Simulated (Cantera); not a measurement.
# Gas-phase reforming

A perfectly stirred reactor is fed with 81.2 % CH₄, 18.8 % H₂O, at 0.180 bar; it is held at 1850 K, and followed from long to short residence time.

Model: GRI-Mech 3.0 (53 species, 325 reactions), integrated in Cantera. GRI-Mech 3.0 stops at C3 and has no aromatics, soot or wall deposition, so with more carbon than oxygen in the feed, carbon stays in small species such as C2H2 where larger ones or solid carbon would form.

| τ (s) | x CH₄ | x H₂O | x CH₂CO | x HCO | x H₂O₂ | x H |
|---|---|---|---|---|---|---|
| 1.4 | 0.0154 | 0.0128 | 6.26e-6 | 9.49e-9 | <1e-12 | 0.00105 |
| 0.40 | 0.0286 | 0.0333 | 1.69e-5 | 1.18e-8 | <1e-12 | 0.000986 |
| 0.11 | 0.0545 | 0.0661 | 3.59e-5 | 2.07e-8 | <1e-12 | 0.000886 |
| 0.030 | 0.106 | 0.0971 | 5.39e-5 | 3.93e-8 | <1e-12 | 0.000752 |
| 0.0084 | 0.201 | 0.120 | 6.02e-5 | 6.78e-8 | 1.08e-12 | 0.000598 |
| 0.0023 | 0.359 | 0.141 | 5.08e-5 | 1.07e-7 | 1.30e-12 | 0.000418 |
| 0.00064 | 0.569 | 0.166 | 2.04e-5 | 1.32e-7 | 1.39e-12 | 0.000217 |
x: mole fraction; the columns are a selection and need not sum to one.
